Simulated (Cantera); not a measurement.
**Gas activation for diamond growth**

An isothermal, constant-pressure homogeneous reactor starts with CH4 : H2 : CO2 : N2 = 0.018 : 1 : 0.0094 : 0.065 (molar parts), at 1600 K and 0.132 atm.

Computed with Cantera and GRI-Mech 3.0 (53 species, 325 reactions). GRI-Mech 3.0 stops at C3 and has no aromatics, soot or wall deposition, so with more carbon than oxygen in the feed, carbon stays in small species such as C2H2 where larger ones or solid carbon would form.

```json
[
 {"t (s)": "0.000100", "x CH4": "0.0165", "x H2": "0.915", "x CO2": "0.00860", "x C2H4": "2.69e-12", "x HO2": "<1e-12", "x CH2O": "<1e-12"},
 {"t (s)": "0.000277", "x CH4": "0.0165", "x H2": "0.915", "x CO2": "0.00860", "x C2H4": "5.58e-11", "x HO2": "<1e-12", "x CH2O": "1.30e-12"},
 {"t (s)": "0.000765", "x CH4": "0.0165", "x H2": "0.915", "x CO2": "0.00860", "x C2H4": "1.18e-9", "x HO2": "<1e-12", "x CH2O": "2.63e-11"},
 {"t (s)": "0.00211", "x CH4": "0.0165", "x H2": "0.915", "x CO2": "0.00859", "x C2H4": "2.64e-8", "x HO2": "<1e-12", "x CH2O": "4.25e-10"},
 {"t (s)": "0.00585", "x CH4": "0.0165", "x H2": "0.915", "x CO2": "0.00853", "x C2H4": "5.85e-7", "x HO2": "<1e-12", "x CH2O": "2.56e-9"},
 {"t (s)": "0.0162", "x CH4": "0.0164", "x H2": "0.915", "x CO2": "0.00813", "x C2H4": "5.84e-6", "x HO2": "<1e-12", "x CH2O": "5.12e-9"},
 {"t (s)": "0.0447", "x CH4": "0.0163", "x H2": "0.914", "x CO2": "0.00679", "x C2H4": "1.08e-5", "x HO2": "<1e-12", "x CH2O": "5.20e-9"},
 {"t (s)": "0.124", "x CH4": "0.0160", "x H2": "0.911", "x CO2": "0.00410", "x C2H4": "1.24e-5", "x HO2": "<1e-12", "x CH2O": "4.05e-9"},
 {"t (s)": "0.342", "x CH4": "0.0153", "x H2": "0.908", "x CO2": "0.00103", "x C2H4": "1.64e-5", "x HO2": "<1e-12", "x CH2O": "2.70e-9"},
 {"t (s)": "0.946", "x CH4": "0.0135", "x H2": "0.908", "x CO2": "4.69e-5", "x C2H4": "2.60e-5", "x HO2": "<1e-12", "x CH2O": "2.11e-9"},
 {"t (s)": "2.62", "x CH4": "0.0102", "x H2": "0.910", "x CO2": "2.66e-5", "x C2H4": "4.41e-5", "x HO2": "<1e-12", "x CH2O": "1.71e-9"},
 {"t (s)": "7.23", "x CH4": "0.00631", "x H2": "0.913", "x CO2": "2.63e-5", "x C2H4": "6.63e-5", "x HO2": "<1e-12", "x CH2O": "1.23e-9"},
 {"t (s)": "20.0", "x CH4": "0.00378", "x H2": "0.914", "x CO2": "2.59e-5", "x C2H4": "7.89e-5", "x HO2": "<1e-12", "x CH2O": "9.19e-10"}
]
```
x: mole fraction; the columns are a selection and need not sum to one.

Equilibrium at this temperature and pressure: CH4 0.00121, H2 0.920, CO2 1.64e-9, C2H4 1.50e-5, HO2 <1e-12, CH2O 8.86e-10 (gas phase only).
